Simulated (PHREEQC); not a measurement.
PHREEQC input (ion-association model, wateq4f.dat):

```
SOLUTION 1
  temp 7.8
  units mg/L
  pH 2.69
  pe 10.3
  Na 706
  K 34.8
  Ca 428
  Mg 51.2
  Cl 236
  S(6) 2600 as SO4
  Zn 5.29
END
```

Output (species under 1e-08 mol/kgw left out):

```
Initial solution 1.

-----------------------------Solution composition------------------------------

	Elements           Molality       Moles

	Ca                1.072e-02   1.072e-02
	Cl                6.684e-03   6.684e-03
	K                 8.936e-04   8.936e-04
	Mg                2.115e-03   2.115e-03
	Na                3.083e-02   3.083e-02
	S(6)              2.718e-02   2.718e-02
	Zn                8.125e-05   8.125e-05

----------------------------Description of solution----------------------------

                                       pH  =   2.690
                                       pe  =  10.300
                        Activity of water  =   0.999
                 Ionic strength (mol/kgw)  =   7.723e-02
                       Mass of water (kg)  =   1.000e+00
                 Total alkalinity (eq/kg)  =  -3.928e-03
                       Temperature (°C)  =   7.80
                  Electrical balance (eq)  =   4.572e-04
 Percent error, 100*(Cat-|An|)/(Cat+|An|)  =   0.46
                               Iterations  =   6
                                  Total H  = 1.110164e+02
                                  Total O  = 5.561492e+01

----------------------------Distribution of species----------------------------

                                               Log       Log       Log    mole V
   Species          Molality    Activity  Molality  Activity     Gamma  cm³/mol

   H+              2.432e-03   2.042e-03    -2.614    -2.690    -0.076      0.00
   H2O             5.551e+01   9.987e-01     1.744    -0.001     0.000     18.02
Ca            1.072e-02
   Ca+2            6.738e-03   2.894e-03    -2.171    -2.538    -0.367     (0)
   CaSO4           3.934e-03   4.005e-03    -2.405    -2.397     0.008     (0)
   CaHSO4+         5.014e-05   4.016e-05    -4.300    -4.396    -0.096     (0)
Cl            6.684e-03
   Cl-             6.684e-03   5.266e-03    -2.175    -2.279    -0.104     (0)
   ZnCl+           1.532e-07   1.213e-07    -6.815    -6.916    -0.101     (0)
K             8.936e-04
   K+              8.584e-04   6.763e-04    -3.066    -3.170    -0.104     (0)
   KSO4-           3.517e-05   2.842e-05    -4.454    -4.546    -0.093     (0)
Mg            2.115e-03
   Mg+2            1.386e-03   6.153e-04    -2.858    -3.211    -0.353     (0)
   MgSO4           7.282e-04   7.412e-04    -3.138    -3.130     0.008     (0)
Na            3.083e-02
   Na+             2.975e-02   2.388e-02    -1.527    -1.622    -0.095     (0)
   NaSO4-          1.085e-03   8.766e-04    -2.965    -3.057    -0.093     (0)
S(6)          2.718e-02
   SO4-2           1.985e-02   8.223e-03    -1.702    -2.085    -0.383     (0)
   CaSO4           3.934e-03   4.005e-03    -2.405    -2.397     0.008     (0)
   HSO4-           1.446e-03   1.154e-03    -2.840    -2.938    -0.098     (0)
   NaSO4-          1.085e-03   8.766e-04    -2.965    -3.057    -0.093     (0)
   MgSO4           7.282e-04   7.412e-04    -3.138    -3.130     0.008     (0)
   CaHSO4+         5.014e-05   4.016e-05    -4.300    -4.396    -0.096     (0)
   KSO4-           3.517e-05   2.842e-05    -4.454    -4.546    -0.093     (0)
   ZnSO4           3.150e-05   3.207e-05    -4.502    -4.494     0.008     (0)
   Zn(SO4)2-2      5.995e-06   2.467e-06    -5.222    -5.608    -0.386     (0)
Zn            8.125e-05
   Zn+2            4.360e-05   1.915e-05    -4.360    -4.718    -0.357     (0)
   ZnSO4           3.150e-05   3.207e-05    -4.502    -4.494     0.008     (0)
   Zn(SO4)2-2      5.995e-06   2.467e-06    -5.222    -5.608    -0.386     (0)
   ZnCl+           1.532e-07   1.213e-07    -6.815    -6.916    -0.101     (0)

------------------------------Saturation indices-------------------------------

  Phase               SI** log IAP   log K(280 K,   1 atm)

  Bianchite        -5.05     -6.81   -1.76  ZnSO4:6H2O
  Brucite         -15.89      2.17   18.06  Mg(OH)2
  Epsomite         -3.03     -5.30   -2.27  MgSO4:7H2O
  Goslarite        -4.70     -6.81   -2.11  ZnSO4:7H2O
  Gypsum           -0.03     -4.62   -4.60  CaSO4:2H2O
  H2(g)           -25.98    -29.05   -3.07  H2
  H2O(g)           -1.98     -0.00    1.98  H2O
  Halite           -5.44     -3.90    1.54  NaCl
  Mirabilite       -3.37     -5.33   -1.97  Na2SO4:10H2O
  O2(g)           -37.43    -40.17   -2.74  O2
  Portlandite     -21.35      2.84   24.19  Ca(OH)2
  Thenardite       -5.18     -5.33   -0.15  Na2SO4
  Zincite(c)      -11.46      0.66   12.12  ZnO
  Zincosite       -10.67     -6.80    3.87  ZnSO4
  Zn(OH)2-a       -11.79      0.66   12.45  Zn(OH)2
  Zn(OH)2-b       -11.09      0.66   11.75  Zn(OH)2
  Zn(OH)2-c       -11.54      0.66   12.20  Zn(OH)2
  Zn(OH)2-e       -10.84      0.66   11.50  Zn(OH)2
  Zn(OH)2-g       -11.05      0.66   11.71  Zn(OH)2
  Zn2(OH)2SO4     -13.64     -6.14    7.50  Zn2(OH)2SO4
  Zn2(OH)3Cl      -18.85     -3.65   15.20  Zn2(OH)3Cl
  Zn3O(SO4)2      -34.75    -12.94   21.80  ZnO:2ZnSO4
  Zn4(OH)6SO4     -33.22     -4.82   28.40  Zn4(OH)6SO4
  Zn5(OH)8Cl2     -45.13     -6.63   38.50  Zn5(OH)8Cl2
  ZnCl2           -17.09     -9.28    7.81  ZnCl2
  ZnMetal         -52.73    -25.32   27.41  Zn
  ZnO(a)          -10.65      0.66   11.31  ZnO
  ZnSO4:H2O        -6.71     -6.80   -0.09  ZnSO4:H2O

**For a gas, SI = log10(fugacity). Fugacity = pressure * phi / 1 atm.
  For ideal gases, phi = 1.
```

No solid was allowed to form. Complexes and solids missing from the database can't appear. Away from 25 °C the constants follow the database's enthalpies or fits; those with neither stay at their 25 °C values. Rows of some solids may be left out of the saturation table. Solids whose constants lack an enthalpy keep their 25 °C log K in the table.
